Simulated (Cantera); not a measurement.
An isothermal, constant-pressure homogeneous reactor starts with C₂H₆ : O₂ : N₂ = 0.0024 : 0.009 : 1 (molar parts), equivalence ratio 0.93, at 1200 K and 1.00 atm. Integrator tolerance rtol = 1e-08.

Model: GRI-Mech 3.0 (53 species, 325 reactions), integrated in Cantera.

Task: What does this change do: 0.017 parts H2 added?

Result: 
```
quantity                                              before                                     after
-----------------  -----------------------------------------  ----------------------------------------
x(C₂H₆) at 5.00 s      <1e-12 (gas-phase equilibrium <1e-12)    5.59e-8 (gas-phase equilibrium <1e-12)
x(O₂) at 5.00 s    0.000592 (gas-phase equilibrium 0.000587)    5.22e-6 (gas-phase equilibrium <1e-12)
x(CO₂) at 5.00 s     0.00474 (gas-phase equilibrium 0.00474)  0.000635 (gas-phase equilibrium 0.00182)
x(N₂O) at 5.00 s    5.19e-8 (gas-phase equilibrium 9.19e-10)   2.00e-10 (gas-phase equilibrium <1e-12)
x(CH₂O) at 5.00 s      <1e-12 (gas-phase equilibrium <1e-12)  2.71e-9 (gas-phase equilibrium 1.76e-11)
x(H₂) at 5.00 s      2.04e-8 (gas-phase equilibrium 3.73e-9)     0.0101 (gas-phase equilibrium 0.0125)
x(CH₂) at 5.00 s       <1e-12 (gas-phase equilibrium <1e-12)     <1e-12 (gas-phase equilibrium <1e-12)
```

Task: What does this change do: O2 0.009 to 0.0014 parts?

Result: 
```csv
quantity,before,after
x(C₂H₆) at 5.00 s,<1e-12 (gas-phase equilibrium <1e-12),3.30e-7 (gas-phase equilibrium 1.74e-9)
x(O₂) at 5.00 s,0.000592 (gas-phase equilibrium 0.000587),7.85e-6 (gas-phase equilibrium <1e-12)
x(CO₂) at 5.00 s,0.00474 (gas-phase equilibrium 0.00474),5.82e-5 (gas-phase equilibrium 7.03e-10)
x(N₂O) at 5.00 s,5.19e-8 (gas-phase equilibrium 9.19e-10),2.07e-10 (gas-phase equilibrium <1e-12)
x(CH₂O) at 5.00 s,<1e-12 (gas-phase equilibrium <1e-12),4.62e-8 (gas-phase equilibrium 8.20e-12)
x(H₂) at 5.00 s,2.04e-8 (gas-phase equilibrium 3.73e-9),0.00389 (gas-phase equilibrium 0.00596)
x(CH₂) at 5.00 s,<1e-12 (gas-phase equilibrium <1e-12),1.64e-11 (gas-phase equilibrium <1e-12)
```
GRI-Mech 3.0 stops at C3 and has no aromatics, soot or wall deposition, so with more carbon than oxygen in the feed, carbon stays in small species such as C2H2 where larger ones or solid carbon would form.
